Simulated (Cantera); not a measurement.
Cantera run:

```python
import numpy as np
import cantera as ct

gas_names = """
    C CF CF2 CF3 CF4 CH CHF3 CH2 CH2F2 CH3 CH3F CH4 C2 C2F2 C2F4 C2H C2HF C2H2,acetylene C2H2,vinylidene
    C2H3,vinyl C2H4 C2H5 C2H6 C3 C3H3,propargyl C3H4,allene C3H4,propyne C3H4,cyclo- C3H5,allyl
    C3H6,propylene C3H6,cyclo- C3H7,n-propyl C3H7,i-propyl C3H8 C4 C4H2 C4H4,1,3-cyclo- C4H6,butadiene
    C4H6,2-butyne C4H6,cyclo- C4H8,1-butene C4H8,cis2-buten C4H8,tr2-butene C4H8,isobutene C4H8,cyclo-
    C4H9,n-butyl C4H9,i-butyl C4H9,s-butyl C4H9,t-butyl C4H10,isobutane C4H10,n-butane C5 C5H6,1,3cyclo-
    C5H8,cyclo- C5H10,1-pentene C5H10,cyclo- C5H11,pentyl C5H11,t-pentyl C5H12,n-pentane C5H12,i-pentane
    CH3C(CH3)2CH3 C6H2 C6H5,phenyl C6H6 C6H10,cyclo- C6H12,1-hexene C6H12,cyclo- C6H13,n-hexyl
    C7H7,benzyl C7H8 C7H14,1-heptene C7H15,n-heptyl C7H16,n-heptane C8H8,styrene C8H10,ethylbenz
    C8H16,1-octene C8H17,n-octyl C8H18,isooctane C8H18,n-octane C9H19,n-nonyl C10H8,naphthale
    C10H21,n-decyl C12H9,o-bipheny C12H10,bipheny F F2 H HF H2 H2F2 H3F3 H4F4 H5F5 H6F6 H7F7
""".split()
cond_names = """
    C(gr) C6H6(L) C7H8(L) C8H18(L),n-octa
""".split()


def load(file, names, dense=False):
    # The tables refer to 1 bar. Condensed volumes are neglected.
    table = {s.name: s for s in ct.Species.list_from_file(file)}
    out = []
    for n in names:
        d = dict(table[n].input_data)
        d["thermo"] = dict(d["thermo"], **{"reference-pressure": 1e5})
        if dense:
            d["equation-of-state"] = {"model": "constant-volume", "density": "1e6 g/cm^3"}
        out.append(ct.Species.from_dict(d))
    return out


gas = ct.Solution(thermo="ideal-gas", species=load("nasa_gas.yaml", gas_names))
cond = {s.name: ct.Solution(thermo="fixed-stoichiometry", species=[s], name=s.name)
        for s in load("nasa_condensed.yaml", cond_names, dense=True)}
atoms = {
    'c-C4F8': {'C': 4, 'F': 8},
    'CH4': {'C': 1, 'H': 4},
    'H2': {'H': 2},
}
top_T = {'C(gr)': 4500}  # K; cautious upper limits of use, not melting points


def equilibrate(T, P, feed):
    n = {}
    for name, mol in feed.items():
        for a, k in atoms[name].items():
            n[a] = n.get(a, 0.0) + k * mol
    gas.TPX = T, P, n
    mass = sum(n.values()) * gas.mean_molecular_weight
    gas.equilibrate("TP")
    valid = [c for c in cond.values() if c.min_temp <= T <= top_T.get(c.name, c.max_temp)]
    mix = ct.Mixture([(gas, mass / gas.mean_molecular_weight)] + [(c, 0.0) for c in valid])
    mix.T, mix.P = T, P
    mix.equilibrate("TP", solver="vcs", rtol=1e-11, max_steps=5000)
    return mix


results = []
T = 2348.15  # K
P = 63000  # Pa
for m in [0.24, 0.3, 0.39, 0.5, 0.64, 0.82, 1.1, 1.4, 1.7, 2.2, 2.9]:
    feed = {'c-C4F8': 1, 'CH4': 0.56, 'H2': m}  # mol
    mix = equilibrate(T, P, feed)
    results.append((T, P, feed, dict(zip(mix.species_names, mix.species_moles))))

top = {s: max(r[3][s] / sum(r[3][g] for g in gas_names) for r in results) for s in gas_names}
cols = sorted((s for s in top if top[s] > 0.001), key=lambda s: -top[s])[:8]
seen = [c for c in cond_names if any(r[3].get(c, 0) > 1e-12 for r in results)]
print("log10 of partial pressures in bar; condensed amounts in mol")
print(f"{'n(H2)':>10s}" + "".join(f"{s[:9]:>10s}" for s in cols + seen))
for T, P, feed, n in results:
    ng = sum(n[g] for g in gas_names)
    print(f"{feed['H2']:10.4g}" + "".join(f"{np.log10(max(n[s] / ng * P / 1e5, 1e-99)):10.3f}" for s in cols)
          + "".join(f"{n.get(c, 0):10.4g}" for c in seen))
```

It prints:

```
log10 of partial pressures in bar; condensed amounts in mol
     n(H2)        HF       CF4       CF2         F       CF3        H2     C(gr)
      0.24    -0.398    -0.793    -1.288    -1.917    -2.264    -6.504     3.075
       0.3    -0.389    -0.814    -1.299    -1.922    -2.280    -6.474     3.106
      0.39    -0.375    -0.845    -1.314    -1.930    -2.303    -6.431     3.152
       0.5    -0.360    -0.884    -1.334    -1.940    -2.332    -6.382     3.209
      0.64    -0.343    -0.934    -1.359    -1.952    -2.370    -6.323     3.282
      0.82    -0.324    -1.000    -1.392    -1.969    -2.419    -6.251     3.377
       1.1    -0.299    -1.108    -1.446    -1.996    -2.501    -6.147     3.526
       1.4    -0.277    -1.237    -1.510    -2.028    -2.597    -6.038     3.688
       1.7    -0.258    -1.386    -1.585    -2.066    -2.709    -5.926     3.853
       2.2    -0.232    -1.730    -1.757    -2.151    -2.967    -5.703     4.136
       2.9    -0.202    -7.363    -4.573    -3.560    -7.192    -2.827     4.559
```

Equilibrium computed with Cantera from the NASA thermochemical tables; the gas is ideal and each condensed phase is pure. The feed counts by its element totals alone. The tables' values for C2F4 are old estimates; treat these amounts as uncertain. Gases not in the tables: C2F6 and larger saturated fluorocarbons.
